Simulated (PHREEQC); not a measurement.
Part of a PHREEQC output (ion-association model, wateq4f.dat) (species under 1e-09 mol/kgw left out):

```
Initial solution 1.

-----------------------------Solution composition------------------------------

	Elements           Molality       Moles

	C(4)              1.400e-02   1.400e-02
	F                 1.300e-01   1.300e-01
	N(-3)             8.800e-03   8.800e-03
	Na                1.400e-02   1.400e-02

----------------------------Description of solution----------------------------

                                       pH  =   2.556      Charge balance
                                       pe  =   4.000
                        Activity of water  =   0.997
                 Ionic strength (mol/kgw)  =   2.584e-02
                       Mass of water (kg)  =   1.000e+00
                 Total alkalinity (eq/kg)  =  -1.072e-01
                       Total CO2 (mol/kg)  =   1.400e-02
                       Temperature (°C)  =  25.00
                  Electrical balance (eq)  =   1.016e-13
 Percent error, 100*(Cat-|An|)/(Cat+|An|)  =   0.00
                               Iterations  =   8
                                  Total H  = 1.111548e+02
                                  Total O  = 5.553422e+01

----------------------------Distribution of species----------------------------

                                               Log       Log       Log    mole V
   Species          Molality    Activity  Molality  Activity     Gamma  cm³/mol

   H+              3.161e-03   2.781e-03    -2.500    -2.556    -0.056      0.00
   H2O             5.551e+01   9.974e-01     1.744    -0.001     0.000     18.07
C(4)          1.400e-02
   CO2             1.400e-02   1.408e-02    -1.854    -1.851     0.003     (0)
   HCO3-           2.601e-06   2.246e-06    -5.585    -5.649    -0.064     (0)
   NaHCO3          1.498e-08   1.507e-08    -7.824    -7.822     0.003     (0)
F             1.300e-01
   HF              7.158e-02   7.201e-02    -1.145    -1.143     0.003     (0)
   F-              2.025e-02   1.726e-02    -1.694    -1.763    -0.069     (0)
   H2F2            1.343e-02   1.351e-02    -1.872    -1.869     0.003     (0)
   HF2-            5.594e-03   4.770e-03    -2.252    -2.321    -0.069     (0)
   NaF             1.178e-04   1.185e-04    -3.929    -3.926     0.003     (0)
N(-3)         8.800e-03
   NH4+            8.800e-03   7.547e-03    -2.056    -2.122    -0.067     (0)
   NH3             1.547e-09   1.547e-09    -8.811    -8.811     0.000     (0)
Na            1.400e-02
   Na+             1.388e-02   1.193e-02    -1.858    -1.923    -0.066     (0)
   NaF             1.178e-04   1.185e-04    -3.929    -3.926     0.003     (0)
   NaHCO3          1.498e-08   1.507e-08    -7.824    -7.822     0.003     (0)

------------------------------Saturation indices-------------------------------

  Phase               SI** log IAP   log K(298 K,   1 atm)

  CO2(g)           -0.38     -1.85   -1.47  CO2
  H2(g)           -13.11    -16.26   -3.15  H2
  H2O(g)           -1.51     -0.00    1.51  H2O
  Nahcolite        -7.02     -7.57   -0.55  NaHCO3
  Natron          -15.97    -17.28   -1.31  Na2CO3:10H2O
  NH3(g)          -10.58     -8.81    1.77  NH3
  O2(g)           -56.97    -59.86   -2.89  O2
  Thermonatrite   -17.39    -17.27    0.12  Na2CO3:H2O
  Trona           -24.05    -24.84   -0.80  NaHCO3:Na2CO3:2H2O

**For a gas, SI = log10(fugacity). Fugacity = pressure * phi / 1 atm.
  For ideal gases, phi = 1.
```

Problem. What share of the F does its main species hold, and what mean charge does dissolved F carry?

Solution. HF holds 55 % of the F; over all its species the charge per F is -0.20.

This is a speciation only: nothing precipitates in the calculation. wateq4f.dat counts part of the HF as a dimer, H2F2, which phreeqc.dat doesn't know; its constant is uncertain. Rows of some solids may be left out of the saturation table. The pe isn't typed and stays at its default of 4, so the indices of metals, sulfur and redox gases mean little.
